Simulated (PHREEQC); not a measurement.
**City or well water: an equilibrium model**

Synthetic water in mg/L, 25 °C, pH 7.49, pe 11.2:

```csv
constituent,mg/L
Na,47.3
K,2.33
Ca,48.1
Mg,9.87
Cl,150
S(6) as SO4,24.7
Alkalinity as HCO3,22.8
Ba,0.428
Zn,0.793
```

Cl is adjusted to close the charge balance.
Valence states are taken as typed.

Equilibrium calculation in PHREEQC: ion-association model, wateq4f.dat.

```
Item                     Result
--------------  ---------------
ionic strength  0.00708 mol/kgw
```

| species | molality | activity | log γ |
|---|---|---|---|
| Cl- | 0.00447 | 0.00409 | -0.039 |
| Na+ | 0.00206 | 0.00188 | -0.038 |
| Ca+2 | 0.00117 | 0.000829 | -0.150 |
| Mg+2 | 0.000395 | 0.000281 | -0.148 |
| HCO3- | 0.000363 | 0.000333 | -0.037 |
| SO4-2 | 0.000219 | 0.000155 | -0.151 |
| K+ | 5.95e-5 | 5.44e-5 | -0.039 |
| CaSO4 | 2.56e-5 | 2.56e-5 | 0.001 |
| CO2 | 2.42e-5 | 2.42e-5 | 0.001 |
| Zn+2 | 1.03e-5 | 7.36e-6 | -0.147 |
| MgSO4 | 1.02e-5 | 1.02e-5 | 0.001 |

No solid was allowed to form. Examples of supersaturated solids here: Barite. Others may be too.
